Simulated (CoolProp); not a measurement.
A single-stage vapour-compression cycle with the fluid: evaporating at 222.15 K (dew point), condensing at 259.15 K (bubble point), superheat 2 K, subcooling 0 K, compressor efficiency 0.8, no pressure losses. The same conditions are run with several fluids, on thermodynamics alone (safety and materials aside).

Values from CoolProp's reference Helmholtz-energy equation of state of each fluid (nitrous oxide: Lemmon 2006; R13: Platzer 1990; ethylene: Smukala 2000; R1234yf: Lemmon 2022; R507A: Lemmon 2003; ethane: Bücker 2006). The equations of Platzer and Polt are older, rougher fits. Blends and air are pseudo-pure fits.

```json
[
 {"fluid": "nitrous oxide", "cooling COP": "3.81", "pressure ratio": "3.44", "discharge temperature (K)": "[?]", "refrigerating effect (kJ/kg)": "259", "volumetric capacity (kJ/m³)": "4190"},
 {"fluid": "R13", "cooling COP": "3.75", "pressure ratio": "[?]", "discharge temperature (K)": "280.3", "refrigerating effect (kJ/kg)": "96.0", "volumetric capacity (kJ/m³)": "2420"},
 {"fluid": "ethylene", "cooling COP": "3.42", "pressure ratio": "2.86", "discharge temperature (K)": "296.7", "refrigerating effect (kJ/kg)": "[?]", "volumetric capacity (kJ/m³)": "[?]"},
 {"fluid": "R1234yf", "cooling COP": "[?]", "pressure ratio": "5.41", "discharge temperature (K)": "273.4", "refrigerating effect (kJ/kg)": "148", "volumetric capacity (kJ/m³)": "327"},
 {"fluid": "R507A", "cooling COP": "[?]", "pressure ratio": "4.76", "discharge temperature (K)": "278.9", "refrigerating effect (kJ/kg)": "154", "volumetric capacity (kJ/m³)": "698"},
 {"fluid": "ethane", "cooling COP": "3.81", "pressure ratio": "3.14", "discharge temperature (K)": "290.0", "refrigerating effect (kJ/kg)": "329", "volumetric capacity (kJ/m³)": "3150"}
]
```

Question: Some entries are withheld; supply them.

Answer: 
- nitrous oxide, discharge temperature (K): 313.6
- R13, pressure ratio: 3.37
- ethylene, refrigerating effect (kJ/kg): 276
- ethylene, volumetric capacity (kJ/m³): 5090
- R1234yf, cooling COP: 4.11
- R507A, cooling COP: 4.06
